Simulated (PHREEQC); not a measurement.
Part of a PHREEQC output (ion-association model, wateq4f.dat) (species under 1e-09 mol/kgw left out):

```
Initial solution 1.

-----------------------------Solution composition------------------------------

	Elements           Molality       Moles

	B                 2.400e-04   2.400e-04
	F                 9.600e-04   9.600e-04
	K                 5.100e-03   5.100e-03
	N(5)              1.200e-01   1.200e-01
	Na                1.200e-01   1.200e-01
	P                 5.100e-03   5.100e-03

----------------------------Description of solution----------------------------

                                       pH  =   3.461      Charge balance
                                       pe  =   4.000
                        Activity of water  =   0.996
                 Ionic strength (mol/kgw)  =   1.255e-01
                       Mass of water (kg)  =   1.000e+00
                 Total alkalinity (eq/kg)  =  -9.600e-04
                       Temperature (°C)  =  41.00
                  Electrical balance (eq)  =  -1.013e-15
 Percent error, 100*(Cat-|An|)/(Cat+|An|)  =  -0.00
                               Iterations  =   9
                                  Total H  = 1.110243e+02
                                  Total O  = 5.588733e+01

----------------------------Distribution of species----------------------------

                                               Log       Log       Log    mole V
   Species          Molality    Activity  Molality  Activity     Gamma  cm³/mol

   H+              4.262e-04   3.460e-04    -3.370    -3.461    -0.090      0.00
   H2O             5.551e+01   9.957e-01     1.744    -0.002     0.000     18.16
B             2.400e-04
   H3BO3           2.384e-04   2.454e-04    -3.623    -3.610     0.013     (0)
   BF2(OH)2-       1.221e-06   8.768e-07    -5.913    -6.057    -0.144     (0)
   BF3OH-          1.614e-07   1.159e-07    -6.792    -6.936    -0.144     (0)
   BF4-            1.026e-07   7.364e-08    -6.989    -7.133    -0.144     (0)
   BF(OH)3-        7.306e-08   5.246e-08    -7.136    -7.280    -0.144     (0)
F             9.600e-04
   F-              6.204e-04   4.579e-04    -3.207    -3.339    -0.132     (0)
   HF              3.107e-04   3.198e-04    -3.508    -3.495     0.013     (0)
   NaF             2.345e-05   2.414e-05    -4.630    -4.617     0.013     (0)
   BF2(OH)2-       1.221e-06   8.768e-07    -5.913    -6.057    -0.144     (0)
   HF2-            8.365e-07   6.174e-07    -6.078    -6.209    -0.132     (0)
   BF3OH-          1.614e-07   1.159e-07    -6.792    -6.936    -0.144     (0)
   H2F2            1.430e-07   1.472e-07    -6.845    -6.832     0.013     (0)
   BF4-            1.026e-07   7.364e-08    -6.989    -7.133    -0.144     (0)
   BF(OH)3-        7.306e-08   5.246e-08    -7.136    -7.280    -0.144     (0)
K             5.100e-03
   K+              5.100e-03   3.781e-03    -2.292    -2.422    -0.130     (0)
   KHPO4-          7.022e-09   5.402e-09    -8.154    -8.267    -0.114     (0)
N(5)          1.200e-01
   NO3-            1.200e-01   8.741e-02    -0.921    -1.058    -0.138     (0)
Na            1.200e-01
   Na+             1.200e-01   9.160e-02    -0.921    -1.038    -0.117     (0)
   NaF             2.345e-05   2.414e-05    -4.630    -4.617     0.013     (0)
   NaHPO4-         1.701e-07   1.309e-07    -6.769    -6.883    -0.114     (0)
P             5.100e-03
   H2PO4-          4.875e-03   3.751e-03    -2.312    -2.426    -0.114     (0)
   H3PO4           2.225e-04   2.290e-04    -3.653    -3.640     0.013     (0)
   HPO4-2          2.158e-06   7.328e-07    -5.666    -6.135    -0.469     (0)
   NaHPO4-         1.701e-07   1.309e-07    -6.769    -6.883    -0.114     (0)
   KHPO4-          7.022e-09   5.402e-09    -8.154    -8.267    -0.114     (0)

------------------------------Saturation indices-------------------------------

  Phase               SI** log IAP   log K(314 K,   1 atm)

  H2(g)           -14.92    -18.14   -3.22  H2
  H2O(g)           -1.12     -0.00    1.12  H2O
  O2(g)           -48.22    -51.21   -2.99  O2

**For a gas, SI = log10(fugacity). Fugacity = pressure * phi / 1 atm.
  For ideal gases, phi = 1.
```

### Question
What share of the F does its main species hold, and what mean charge does dissolved F carry?

### Answer
F- holds 65 % of the F; over all its species the charge per F is -0.65.

This is a speciation only: nothing precipitates in the calculation. H3PO4, which wateq4f.dat lacks, is added to it with the constant of phreeqc.dat. Away from 25 °C the constants follow the database's enthalpies or fits; those with neither stay at their 25 °C values. Real BF4- forms and hydrolyses slowly; the run takes it at equilibrium. Rows of some solids may be left out of the saturation table. The pe isn't typed and stays at its default of 4, so the indices of metals, sulfur and redox gases mean little. Solids whose constants lack an enthalpy keep their 25 °C log K in the table.
